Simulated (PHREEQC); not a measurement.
0.58 g of hydrous ferric oxide (600 m²/g; 0.2 weak and 0.005 strong sites per Fe, Dzombak-Morel constants, diffuse double layer) in 1 kg of water with 0.001 mol/kgw of an inert sodium salt and 0.00032 mol/kgw CdCl2 and 2.7e-05 mol/kgw Ag2SO4, at 25 °C; the pH is set by adding NaOH or the inert anion's acid. Oxygen alone is held at its pressure in air (log pO2 = -0.68). The system is closed to CO2. Precipitation was switched off in this run.

Base run: PHREEQC, ion-association model, wateq4f.dat. Each further column changes one thing. The table gives Ag sorbed (%).

```json
[
 {"pH": "3", "base": "0.0", "no electrostatic term (-no_edl)": "0.0", "background salt from 0.001 to 0.0001 mol/kgw": "0.0", "oxide from 0.58 to 2.9 g/kgw": "0.0", "0.0018 mol/kgw NaF added": "0.0"},
 {"pH": "3.75", "base": "0.1", "no electrostatic term (-no_edl)": "0.0", "background salt from 0.001 to 0.0001 mol/kgw": "0.1", "oxide from 0.58 to 2.9 g/kgw": "0.4", "0.0018 mol/kgw NaF added": "0.0"},
 {"pH": "4.5", "base": "0.6", "no electrostatic term (-no_edl)": "0.0", "background salt from 0.001 to 0.0001 mol/kgw": "0.6", "oxide from 0.58 to 2.9 g/kgw": "2.8", "0.0018 mol/kgw NaF added": "0.1"},
 {"pH": "4.88", "base": "1.4", "no electrostatic term (-no_edl)": "0.0", "background salt from 0.001 to 0.0001 mol/kgw": "1.4", "oxide from 0.58 to 2.9 g/kgw": "6.6", "0.0018 mol/kgw NaF added": "0.4"},
 {"pH": "5.62", "base": "3.7", "no electrostatic term (-no_edl)": "0.0", "background salt from 0.001 to 0.0001 mol/kgw": "3.8", "oxide from 0.58 to 2.9 g/kgw": "18.5", "0.0018 mol/kgw NaF added": "1.0"},
 {"pH": "6.38", "base": "2.3", "no electrostatic term (-no_edl)": "0.1", "background salt from 0.001 to 0.0001 mol/kgw": "2.3", "oxide from 0.58 to 2.9 g/kgw": "17.1", "0.0018 mol/kgw NaF added": "0.9"},
 {"pH": "7.12", "base": "3.6", "no electrostatic term (-no_edl)": "1.5", "background salt from 0.001 to 0.0001 mol/kgw": "3.6", "oxide from 0.58 to 2.9 g/kgw": "27.8", "0.0018 mol/kgw NaF added": "2.5"},
 {"pH": "7.5", "base": "6.5", "no electrostatic term (-no_edl)": "5.0", "background salt from 0.001 to 0.0001 mol/kgw": "6.4", "oxide from 0.58 to 2.9 g/kgw": "45.1", "0.0018 mol/kgw NaF added": "5.5"},
 {"pH": "8.25", "base": "23.4", "no electrostatic term (-no_edl)": "26.4", "background salt from 0.001 to 0.0001 mol/kgw": "23.3", "oxide from 0.58 to 2.9 g/kgw": "80.7", "0.0018 mol/kgw NaF added": "22.9"},
 {"pH": "9", "base": "61.1", "no electrostatic term (-no_edl)": "53.9", "background salt from 0.001 to 0.0001 mol/kgw": "61.2", "oxide from 0.58 to 2.9 g/kgw": "95.8", "0.0018 mol/kgw NaF added": "60.9"}
]
```

In at least one series the solution becomes supersaturated in solids that the run did not let form, among them Cerargyrite. The oxide is taken as insoluble; below pH 4 it would dissolve.
